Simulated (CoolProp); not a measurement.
2000 sccm (0 °C, 1 atm) of nitrogen bubbles through liquid n-dodecane at 347.7 K and leaves saturated at a total pressure of 0.00627 MPa (ideal gas phase). Each further row changes one setting.

Computed with CoolProp (reference Helmholtz-energy equation of state, Lemmon 2004). It is a short technical equation, of lower accuracy than the large ones.

```csv
case,vapour pressure (kPa),mole fraction of vapour,delivery (mg/min),delivery (sccm),change of delivery for a bath 1 K warmer (%)
as stated,0.542,0.0864,1440,189,6.4
bath temperature 352.7 K,0.716,0.114,1960,258,6.4
total pressure 0.0125 MPa,0.542,0.0434,689,90.6,6.1
```
